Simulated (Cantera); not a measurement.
**Ignition delay**

Mixture: C₂H₄ : O₂ : N₂ = 1 : 6.38 : 24 (molar parts), at 0.415 atm, adiabatic and at constant volume. Ignition delay is the time to a rise of 400 K.

Model: GRI-Mech 3.0 (53 species, 325 reactions), integrated in Cantera. GRI-Mech 3.0 was tuned for natural gas; its chemistry of ethylene as a main component is partial and can be far from experiment.

```tsv
T0 (K)	delay (ms)
1098	2.60
1173	0.669
1248	0.336
1323	0.208
1398	0.141
1473	0.102
1548	0.0770
1623	0.0598
```

```
Property                                                Value
--------------------------------------------------  ---------
apparent activation energy between 1473 and 1623 K  71 kJ/mol
```
